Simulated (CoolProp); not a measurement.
A single-stage vapour-compression cycle with R1234yf: evaporating at 274.15 K (dew point), condensing at 316.15 K (bubble point), superheat 10 K, subcooling 0 K, compressor efficiency 0.9, no pressure losses. Each further row changes one setting.

The numbers come from the reference Helmholtz-energy equation of state, Lemmon 2022 in CoolProp.

```csv
case,cooling COP,pressure ratio,discharge temperature (K),refrigerating effect (kJ/kg),volumetric capacity (kJ/m³)
as stated,4.49,3.36,324.6,114,1970
evaporating temperature 279.15 K,5.34,2.85,324.6,117,2380
condensing temperature 311.15 K,5.32,2.96,319.9,121,2100
subcooling 5 K,4.78,3.36,324.6,121,2100
superheat 20 K,4.61,3.36,334.1,123,2040
compressor efficiency 0.8,3.99,3.36,327.4,114,1970
```
